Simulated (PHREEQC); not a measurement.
A solution holds 3.9 mmol/kgw HF, 0.78 mmol/kgw (CH3)4NF and 0.0041 mmol/kgw H4SiO4, at 25 °C. It is in equilibrium with CO2 at log p = -3.4 (atm). Otherwise closed; pH follows from the charge balance.

Computed with PHREEQC (ion-association model, phreeqc.dat).

Task: Give the saturation index SI = log(IAP/K) of Quartz (SiO2), Chalcedony (SiO2), SiO2(a) (SiO2), before anything precipitates. Which could form?

Result: Quartz -3.23; Chalcedony -3.66; SiO2(a) -4.50. All of them are undersaturated. (pH 2.98.)

(CH3)4N+ isn't in the database: it is added as a free cation with an ion size of 4 Å. SiF6-2 is the database's only silicon fluoride.
